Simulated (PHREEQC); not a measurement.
PHREEQC input (ion-association model, wateq4f.dat):

```
SOLUTION 1
  temp 25
  units mol/kgw
  pH 7 charge
  B 0.138
  F 0.552
  Cu(2) 0.069
  S(6) 0.0224
  Na 0.0028
END
```

Output (species under 1e-08 mol/kgw left out):

```
Initial solution 1.

-----------------------------Solution composition------------------------------

	Elements           Molality       Moles

	B                 1.380e-01   1.380e-01
	Cu(2)             6.900e-02   6.900e-02
	F                 5.520e-01   5.520e-01
	Na                2.800e-03   2.800e-03
	S(6)              2.240e-02   2.240e-02

----------------------------Description of solution----------------------------

                                       pH  =   1.581      Charge balance
                                       pe  =   4.000
                        Activity of water  =   0.995
                 Ionic strength (mol/kgw)  =   2.269e-01
                       Mass of water (kg)  =   1.000e+00
                 Total alkalinity (eq/kg)  =  -4.560e-01
                       Temperature (°C)  =  25.00
                  Electrical balance (eq)  =  -4.313e-10
 Percent error, 100*(Cat-|An|)/(Cat+|An|)  =  -0.00
                               Iterations  =  11
                                  Total H  = 1.110770e+02
                                  Total O  = 5.560709e+01

----------------------------Distribution of species----------------------------

                                               Log       Log       Log    mole V
   Species          Molality    Activity  Molality  Activity     Gamma  cm³/mol

   H+              3.312e-02   2.626e-02    -1.480    -1.581    -0.101      0.00
   H2O             5.551e+01   9.954e-01     1.744    -0.002     0.000     18.07
B             1.380e-01
   BF4-            1.316e-01   8.801e-02    -0.881    -1.055    -0.175     (0)
   BF3OH-          3.801e-03   2.543e-03    -2.420    -2.595    -0.175     (0)
   H3BO3           2.219e-03   2.338e-03    -2.654    -2.631     0.023     (0)
   BF2(OH)2-       4.080e-04   2.729e-04    -3.389    -3.564    -0.175     (0)
   BF(OH)3-        4.482e-07   2.998e-07    -6.349    -6.523    -0.175     (0)
Cu(2)         6.900e-02
   Cu+2            6.115e-02   1.928e-02    -1.214    -1.715    -0.501     (0)
   CuSO4           7.695e-03   8.107e-03    -2.114    -2.091     0.023     (0)
   CuF+            1.524e-04   1.130e-04    -3.817    -3.947    -0.130     (0)
   CuOH+           1.031e-08   7.311e-09    -7.987    -8.136    -0.149     (0)
F             5.520e-01
   BF4-            1.316e-01   8.801e-02    -0.881    -1.055    -0.175     (0)
   HF              1.204e-02   1.268e-02    -1.919    -1.897     0.023     (0)
   BF3OH-          3.801e-03   2.543e-03    -2.420    -2.595    -0.175     (0)
   F-              4.624e-04   3.221e-04    -3.335    -3.492    -0.157     (0)
   BF2(OH)2-       4.080e-04   2.729e-04    -3.389    -3.564    -0.175     (0)
   H2F2            3.979e-04   4.192e-04    -3.400    -3.378     0.023     (0)
   CuF+            1.524e-04   1.130e-04    -3.817    -3.947    -0.130     (0)
   HF2-            2.250e-05   1.568e-05    -4.648    -4.805    -0.157     (0)
   BF(OH)3-        4.482e-07   2.998e-07    -6.349    -6.523    -0.175     (0)
   NaF             3.594e-07   3.787e-07    -6.444    -6.422     0.023     (0)
Na            2.800e-03
   Na+             2.771e-03   2.043e-03    -2.557    -2.690    -0.132     (0)
   NaSO4-          2.855e-05   2.108e-05    -4.544    -4.676    -0.132     (0)
   NaF             3.594e-07   3.787e-07    -6.444    -6.422     0.023     (0)
S(6)          2.240e-02
   CuSO4           7.695e-03   8.107e-03    -2.114    -2.091     0.023     (0)
   SO4-2           7.378e-03   2.059e-03    -2.132    -2.686    -0.554     (0)
   HSO4-           7.298e-03   5.256e-03    -2.137    -2.279    -0.143     (0)
   NaSO4-          2.855e-05   2.108e-05    -4.544    -4.676    -0.132     (0)

------------------------------Saturation indices-------------------------------

  Phase               SI** log IAP   log K(298 K,   1 atm)

  Antlerite        -9.81     -1.52    8.29  Cu3(OH)4SO4
  Brochantite     -15.41     -0.07   15.34  Cu4(OH)6SO4
  Chalcanthite     -1.77     -4.41   -2.64  CuSO4:5H2O
  Cu(OH)2          -7.20      1.44    8.64  Cu(OH)2
  CuF2             -8.08     -8.70   -0.62  CuF2
  CuF2:2H2O        -4.15     -8.70   -4.55  CuF2:2H2O
  CuOCuSO4        -14.49     -2.96   11.53  CuO:CuSO4
  CuSO4            -7.41     -4.40    3.01  CuSO4
  H2(g)           -11.16    -14.31   -3.15  H2
  H2O(g)           -1.51     -0.00    1.51  H2O
  Langite         -16.86     -0.07   16.79  Cu4(OH)6SO4:H2O
  Mirabilite       -6.97     -8.09   -1.11  Na2SO4:10H2O
  O2(g)           -60.87    -63.76   -2.89  O2
  Tenorite         -6.18      1.44    7.62  CuO
  Thenardite       -7.89     -8.07   -0.18  Na2SO4

**For a gas, SI = log10(fugacity). Fugacity = pressure * phi / 1 atm.
  For ideal gases, phi = 1.
```

This is a speciation only: nothing precipitates in the calculation. Species that the database lacks are ignored. Real BF4- forms and hydrolyses slowly; the run takes it at equilibrium. Rows of some solids may be left out of the saturation table. The pe isn't typed and stays at its default of 4, so the indices of metals, sulfur and redox gases mean little.
